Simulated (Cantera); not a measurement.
# Reactions in the system H-Li-N

Source: NASA polynomial tables (part measured, part estimated), evaluated in Cantera. Values are per mole of reaction as written; species without (g) are pure solids or liquids, kept so even where they would boil at 1 bar.

NH3(g) + 3 Li(g) → Li3N + 3 H(g)

```json
[
 {"T (K)": "375", "ΔH° (kJ)": "60.8", "ΔS° (J/K)": "-192.4", "ΔG° (kJ)": "133.0", "log10 K": "-18.52"},
 {"T (K)": "450", "ΔH° (kJ)": "64.5", "ΔS° (J/K)": "-183.5", "ΔG° (kJ)": "147.1", "log10 K": "-17.07"},
 {"T (K)": "525", "ΔH° (kJ)": "68.6", "ΔS° (J/K)": "-175.1", "ΔG° (kJ)": "160.5", "log10 K": "-15.97"},
 {"T (K)": "600", "ΔH° (kJ)": "73.0", "ΔS° (J/K)": "-167.2", "ΔG° (kJ)": "173.3", "log10 K": "-15.09"},
 {"T (K)": "675", "ΔH° (kJ)": "77.8", "ΔS° (J/K)": "-159.8", "ΔG° (kJ)": "185.6", "log10 K": "-14.36"},
 {"T (K)": "750", "ΔH° (kJ)": "82.9", "ΔS° (J/K)": "-152.6", "ΔG° (kJ)": "197.3", "log10 K": "-13.74"}
]
```
